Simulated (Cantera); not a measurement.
A Cantera script and its output.

```python
import numpy as np
import cantera as ct

gas = ct.Solution("gri30.yaml")
gas.TPX = 598, 680000, {'C2H6': 1, 'O2': 3.54, 'N2': 17}
flame = ct.FreeFlame(gas, width=0.01)
flame.set_refine_criteria(ratio=3, slope=0.08, curve=0.16)
flame.transport_model = "mixture-averaged"
flame.solve(loglevel=0, auto=True)
z, T = flame.grid, flame.T
thick = (T[-1] - T[0]) / np.gradient(T, z).max()
show = ['C2H6', 'O2', 'CO2', 'H2O2', 'C2H2', 'NO']
print(f"laminar burning velocity  {flame.velocity[0] * 100:.3f} cm/s")
print(f"burnt temperature         {T[-1]:.1f} K")
print(f"thermal thickness         {thick * 1e3:.4f} mm")
print(f"grid points               {len(z)}")
z0 = z[flame.heat_release_rate.argmax()]
print(f"{'z/mm':>9s}{'T/K':>9s}{'u/(m/s)':>9s}" + "".join(f"{s:>11s}" for s in show))
rows = []
for k in (-3, -2, -1.5, -1, -0.5, -0.25, 0, 0.25, 0.5, 1, 2, 4, 8):
    zz = z0 + k * thick
    rows.append([k * thick, np.interp(zz, z, T), np.interp(zz, z, flame.velocity),
                 *(np.interp(zz, z, flame.X[gas.species_index(s)]) for s in show)])
    print(f"{rows[-1][0] * 1e3:9.3f}{rows[-1][1]:9.1f}{rows[-1][2]:9.3f}" + "".join(f"{x:11.3e}" for x in rows[-1][3:]))
```

Result:

```
laminar burning velocity  54.701 cm/s
burnt temperature         2262.4 K
thermal thickness         0.0871 mm
grid points               146
     z/mm      T/K  u/(m/s)       C2H6         O2        CO2       H2O2       C2H2         NO
   -0.261    598.6    0.548  4.638e-02  1.641e-01  2.217e-06  3.821e-07  9.744e-08  4.909e-10
   -0.174    602.9    0.553  4.627e-02  1.635e-01  2.417e-05  3.055e-06  9.918e-07  4.098e-09
   -0.131    616.0    0.566  4.601e-02  1.622e-01  1.160e-04  1.166e-05  4.531e-06  1.715e-08
   -0.087    682.9    0.631  4.446e-02  1.558e-01  8.154e-04  5.630e-05  2.948e-05  1.211e-07
   -0.044   1017.1    0.957  3.200e-02  1.236e-01  6.782e-03  2.376e-04  2.233e-04  1.889e-06
   -0.022   1379.3    1.316  1.384e-02  8.705e-02  1.632e-02  1.376e-04  5.211e-04  6.681e-06
    0.000   1757.2    1.694  7.005e-04  4.634e-02  3.245e-02  3.030e-06  7.612e-04  1.411e-05
    0.022   1934.3    1.858  7.203e-07  2.486e-02  4.959e-02  9.068e-07  9.265e-05  2.371e-05
    0.044   2009.0    1.920  2.730e-10  1.754e-02  6.076e-02  6.983e-07  2.350e-06  3.043e-05
    0.087   2090.4    1.986  3.988e-15  1.253e-02  7.039e-02  4.890e-07  2.516e-09  3.751e-05
    0.174   2161.5    2.045  3.131e-21  9.027e-03  7.632e-02  3.138e-07  7.992e-14  4.527e-05
    0.348   2210.9    2.086  1.424e-27  6.531e-03  8.037e-02  1.963e-07  1.879e-18  5.422e-05
    0.697   2240.6    2.110 -1.065e-29  4.921e-03  8.313e-02  1.299e-07  9.015e-21  6.492e-05
```

Computed with Cantera and GRI-Mech 3.0 (53 species, 325 reactions). Burning velocities carry a grid error of a few per cent, more on coarse grids.
